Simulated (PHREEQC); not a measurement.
PHREEQC input (ion-association model, wateq4f.dat):

```
SOLUTION 1
  temp 77
  units mol/kgw
  pH 7 charge
  Cl 0.54
  Zn 0.27
END
```

Output (species under 1e-12 mol/kgw left out):

```
Initial solution 1.

-----------------------------Solution composition------------------------------

	Elements           Molality       Moles

	Cl                5.400e-01   5.400e-01
	Zn                2.700e-01   2.700e-01

----------------------------Description of solution----------------------------

                                       pH  =   4.533      Charge balance
                                       pe  =   4.000
                        Activity of water  =   0.990
                 Ionic strength (mol/kgw)  =   4.416e-01
                       Mass of water (kg)  =   1.000e+00
                 Total alkalinity (eq/kg)  =   7.250e-14
                       Temperature (°C)  =  77.00
                  Electrical balance (eq)  =  -1.205e-12
 Percent error, 100*(Cat-|An|)/(Cat+|An|)  =  -0.00
                               Iterations  =   9
                                  Total H  = 1.110125e+02
                                  Total O  = 5.550626e+01

----------------------------Distribution of species----------------------------

                                               Log       Log       Log    mole V
   Species          Molality    Activity  Molality  Activity     Gamma  cm³/mol

   H+              3.907e-05   2.931e-05    -4.408    -4.533    -0.125      0.00
   OH-             1.174e-08   7.220e-09    -7.930    -8.141    -0.211     (0)
   H2O             5.551e+01   9.900e-01     1.744    -0.004     0.000     18.50
Cl            5.400e-01
   Cl-             3.179e-01   1.985e-01    -0.498    -0.702    -0.204     (0)
   ZnCl+           1.360e-01   8.606e-02    -0.867    -1.065    -0.199     (0)
   ZnCl2           1.931e-02   2.138e-02    -1.714    -1.670     0.044     (0)
   ZnCl3-          9.813e-03   6.211e-03    -2.008    -2.207    -0.199     (0)
   ZnCl4-2         4.507e-03   8.779e-04    -2.346    -3.057    -0.711     (0)
   ZnOHCl          4.584e-06   5.075e-06    -5.339    -5.295     0.044     (0)
Zn            2.700e-01
   ZnCl+           1.360e-01   8.606e-02    -0.867    -1.065    -0.199     (0)
   Zn+2            1.004e-01   2.286e-02    -0.998    -1.641    -0.643     (0)
   ZnCl2           1.931e-02   2.138e-02    -1.714    -1.670     0.044     (0)
   ZnCl3-          9.813e-03   6.211e-03    -2.008    -2.207    -0.199     (0)
   ZnCl4-2         4.507e-03   8.779e-04    -2.346    -3.057    -0.711     (0)
   ZnOH+           3.448e-05   2.433e-05    -4.462    -4.614    -0.151     (0)
   ZnOHCl          4.584e-06   5.075e-06    -5.339    -5.295     0.044     (0)
   Zn(OH)2         2.965e-10   3.282e-10    -9.528    -9.484     0.044     (0)

------------------------------Saturation indices-------------------------------

  Phase               SI** log IAP   log K(350 K,   1 atm)

  H2(g)           -17.07    -20.41   -3.34  H2
  H2O(g)           -0.37     -0.00    0.36  H2O
  O2(g)           -34.18    -37.28   -3.10  O2
  Zincite(c)       -1.34      7.42    8.76  ZnO
  Zn(OH)2-a        -5.03      7.42   12.45  Zn(OH)2
  Zn(OH)2-b        -4.33      7.42   11.75  Zn(OH)2
  Zn(OH)2-c        -4.78      7.42   12.20  Zn(OH)2
  Zn(OH)2-e        -4.08      7.42   11.50  Zn(OH)2
  Zn(OH)2-g        -4.29      7.42   11.71  Zn(OH)2
  Zn2(OH)3Cl       -5.60      9.60   15.20  Zn2(OH)3Cl
  Zn5(OH)8Cl2     -11.88     26.62   38.50  Zn5(OH)8Cl2
  ZnCl2            -8.17     -3.05    5.13  ZnCl2
  ZnMetal         -31.39     -9.64   21.75  Zn
  ZnO(a)           -3.89      7.42   11.31  ZnO

**For a gas, SI = log10(fugacity). Fugacity = pressure * phi / 1 atm.
  For ideal gases, phi = 1.
```

No solid was allowed to form. Away from 25 °C the constants follow the database's enthalpies or fits; those with neither stay at their 25 °C values. Rows of some solids may be left out of the saturation table. The pe isn't typed and stays at its default of 4, so the indices of metals, sulfur and redox gases mean little. Solids whose constants lack an enthalpy keep their 25 °C log K in the table.
